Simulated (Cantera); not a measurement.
Source: NASA polynomial tables (part measured, part estimated), evaluated in Cantera. Values are per mole of reaction as written; species without (g) are pure solids or liquids, kept so even where they would boil at 1 bar.

Between 350 and 1400 K, where is each reaction favourable under standard conditions?
- NF3(g) + 6 K + 9 HF(g) → NH3(g) + 6 KHF2


- NF3(g) + 6 K + 9 HF(g) → NH3(g) + 6 KHF2: ΔG° is -2560 kJ at 350 K and -1359 kJ at 1400 K; it stays negative (K > 1). ΔH° is -2817 kJ and ΔS° -1042 J/K at 1400 K.
